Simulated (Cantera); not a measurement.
Cantera run:

```python
import numpy as np
import cantera as ct

gas_names = """
    Fe FeO Fe(OH)2 H HO2 H2 H2O H2O2 H2S H2SO4 O OH O2 O3 S SH SO SO2 SO3 S2 S2O S8
""".split()
cond_names = """
    Fe(a) Fe(c) Fe(d) Fe(L) FeO(s) FeO(L) Fe(OH)2(s) Fe(OH)3(s) FeS(a) FeS(b) FeS(c) FeS(L) FeSO4(s)
    FeS2(s) Fe2O3(s) Fe2S3O12(s) Fe3O4(s) H2O(s) H2O(L) H2SO4(L) S(cr1) S(cr2) S(L)
""".split()


# ... load() reads the species with a 1 bar reference pressure and builds the phases ...
atoms = {
    'Fe': {'Fe': 1},
    'SO2': {'S': 1, 'O': 2},
    'H2': {'H': 2},
}
top_T = {'FeSO4(s)': 950, 'FeS2(s)': 1010, 'Fe2O3(s)': 1830, 'Fe2S3O12(s)': 1100, 'Fe3O4(s)': 1870}  # K; cautious upper limits of use, not melting points


# ... equilibrate(T, P, feed) seeds the gas with the atoms and calls Mixture.equilibrate('TP', solver="gibbs", rtol=1e-10, max_steps=50000) ...
results = []
P = 1000  # Pa
for T in [1350, 1400, 1450, 1500, 1550, 1600, 1650, 1700, 1750, 1800]:
    for m in [17, 33, 50, 67, 84, 100, 120, 130, 150, 170, 190, 200, 220]:
        feed = {'Fe': 1, 'SO2': 0.87, 'H2': m}  # mol
        mix = equilibrate(T, P, feed)
        results.append((T, P, feed, dict(zip(mix.species_names, mix.species_moles))))

for T, P, feed, n in results:
    print(f"{T:7g} {feed['H2']:10.4g}  " + (" + ".join(c for c in cond_names if n.get(c, 0) > 1e-12) or "gas only"))
```

Result:

```
   1350         17  Fe(c) + FeS(c)
   1350         33  Fe(c) + FeS(c)
   1350         50  Fe(c) + FeS(c)
   1350         67  Fe(c) + FeS(c)
   1350         84  Fe(c) + FeS(c)
   1350        100  Fe(c)
   1350        120  Fe(c)
   1350        130  Fe(c)
   1350        150  Fe(c)
   1350        170  Fe(c)
   1350        190  Fe(c)
   1350        200  Fe(c)
   1350        220  Fe(c)
   1400         17  Fe(c) + FeS(c)
   1400         33  Fe(c) + FeS(c)
   1400         50  Fe(c) + FeS(c)
   1400         67  Fe(c) + FeS(c)
   1400         84  Fe(c)
   1400        100  Fe(c)
   1400        120  Fe(c)
   1400        130  Fe(c)
   1400        150  Fe(c)
   1400        170  Fe(c)
   1400        190  Fe(c)
   1400        200  Fe(c)
   1400        220  Fe(c)
   1450         17  Fe(c) + FeS(c)
   1450         33  Fe(c) + FeS(c)
   1450         50  Fe(c) + FeS(c)
   1450         67  Fe(c)
   1450         84  Fe(c)
   1450        100  Fe(c)
   1450        120  Fe(c)
   1450        130  Fe(c)
   1450        150  Fe(c)
   1450        170  Fe(c)
   1450        190  Fe(c)
   1450        200  Fe(c)
   1450        220  Fe(c)
   1500         17  Fe(c) + FeS(L)
   1500         33  Fe(c) + FeS(L)
   1500         50  Fe(c)
   1500         67  Fe(c)
   1500         84  Fe(c)
   1500        100  Fe(c)
   1500        120  Fe(c)
   1500        130  Fe(c)
   1500        150  Fe(c)
   1500        170  Fe(c)
   1500        190  Fe(c)
   1500        200  Fe(c)
   1500        220  Fe(c)
   1550         17  Fe(c) + FeS(L)
   1550         33  Fe(c) + FeS(L)
   1550         50  Fe(c)
   1550         67  Fe(c)
   1550         84  Fe(c)
   1550        100  Fe(c)
   1550        120  Fe(c)
   1550        130  Fe(c)
   1550        150  Fe(c)
   1550        170  Fe(c)
   1550        190  Fe(c)
   1550        200  Fe(c)
   1550        220  Fe(c)
   1600         17  Fe(c) + FeS(L)
   1600         33  Fe(c)
   1600         50  Fe(c)
   1600         67  Fe(c)
   1600         84  Fe(c)
   1600        100  Fe(c)
   1600        120  Fe(c)
   1600        130  Fe(c)
   1600        150  Fe(c)
   1600        170  Fe(c)
   1600        190  Fe(c)
   1600        200  Fe(c)
   1600        220  Fe(c)
   1650         17  Fe(c) + FeS(L)
   1650         33  Fe(c)
   1650         50  Fe(c)
   1650         67  Fe(c)
   1650         84  Fe(c)
   1650        100  Fe(c)
   1650        120  Fe(c)
   1650        130  Fe(c)
   1650        150  Fe(c)
   1650        170  Fe(c)
   1650        190  Fe(c)
   1650        200  Fe(c)
   1650        220  Fe(c)
   1700         17  Fe(d)
   1700         33  Fe(d)
   1700         50  Fe(d)
   1700         67  Fe(d)
   1700         84  Fe(d)
   1700        100  Fe(d)
   1700        120  Fe(d)
   1700        130  Fe(d)
   1700        150  Fe(d)
   1700        170  Fe(d)
   1700        190  Fe(d)
   1700        200  Fe(d)
   1700        220  Fe(d)
   1750         17  Fe(d)
   1750         33  Fe(d)
   1750         50  Fe(d)
   1750         67  Fe(d)
   1750         84  Fe(d)
   1750        100  Fe(d)
   1750        120  Fe(d)
   1750        130  Fe(d)
   1750        150  Fe(d)
   1750        170  Fe(d)
   1750        190  Fe(d)
   1750        200  Fe(d)
   1750        220  Fe(d)
   1800         17  Fe(d)
   1800         33  Fe(d)
   1800         50  Fe(d)
   1800         67  Fe(d)
   1800         84  Fe(d)
   1800        100  Fe(d)
   1800        120  Fe(d)
   1800        130  Fe(d)
   1800        150  Fe(d)
   1800        170  Fe(d)
   1800        190  Fe(d)
   1800        200  Fe(d)
   1800        220  Fe(d)
```

These are equilibrium values from Cantera (NASA tables, ideal gas, pure condensed phases), not measurements of a reactor. Metal and sulfide melt together well below either melting point, which pure phases cannot show. Mutual solubility and eutectic melting of coexisting phases are not modelled. FeS: taken at fixed stoichiometry.
